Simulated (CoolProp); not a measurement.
A single-stage vapour-compression cycle with the fluid: evaporating at 214.15 K (dew point), condensing at 249.15 K (bubble point), superheat 2 K, subcooling 5 K, compressor efficiency 0.7, no pressure losses. The same conditions are run with several fluids, on thermodynamics alone (safety and materials aside).

Values from CoolProp's reference Helmholtz-energy equation of state of each fluid (CH3F (R41): Lemmon 2006; carbonyl sulfide: Lemmon 2006; nitrous oxide: Lemmon 2006; R152A: Outcalt 1996; R1234ze(E): Thol 2016; chlorine: Thol 2021).

| fluid | cooling COP | pressure ratio | discharge temperature (K) | refrigerating effect (kJ/kg) | volumetric capacity (kJ/m³) |
|---|---|---|---|---|---|
| CH3F (R41) | 3.66 | 3.78 | 319.7 | 396 | 2140 |
| carbonyl sulfide | 3.79 | 4.48 | [?] | 280 | 631 |
| nitrous oxide | [?] | 3.55 | 315.7 | 285 | 3380 |
| R152A | 3.87 | 6.35 | 304.4 | 313 | [?] |
| R1234ze(E) | 3.89 | [?] | 276.8 | 181 | 138 |
| chlorine | 3.68 | 5.31 | [?] | 273 | 316 |

Q: Some entries are withheld; supply them.

A: 
- carbonyl sulfide, discharge temperature (K): 329.3
- nitrous oxide, cooling COP: 3.61
- R152A, volumetric capacity (kJ/m³): 186
- R1234ze(E), pressure ratio: 6.79
- chlorine, discharge temperature (K): 373.2
